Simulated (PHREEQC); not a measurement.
# Buffer (model solution)

A solution holds 2.3 mmol/kgw HF, 120 mmol/kgw Na2CO3 and 61 mmol/kgw NaCl, at 65 °C. Closed to the air; pH follows from the charge balance.

Equilibrium calculation in PHREEQC: ion-association model, wateq4f.dat.

Problem. Give the saturation index SI = log(IAP/K) of Halite (NaCl), Natron (Na2CO3:10H2O), Nahcolite (NaHCO3), before anything precipitates. Which could form?

Solution. Halite -3.88; Natron -4.11; Nahcolite -3.05. All of them are undersaturated. (pH 10.23.)

At this temperature some constants are extrapolated from 25 °C, and those without enthalpy data are left unchanged.

A positive SI says that a solid can form, not how fast.
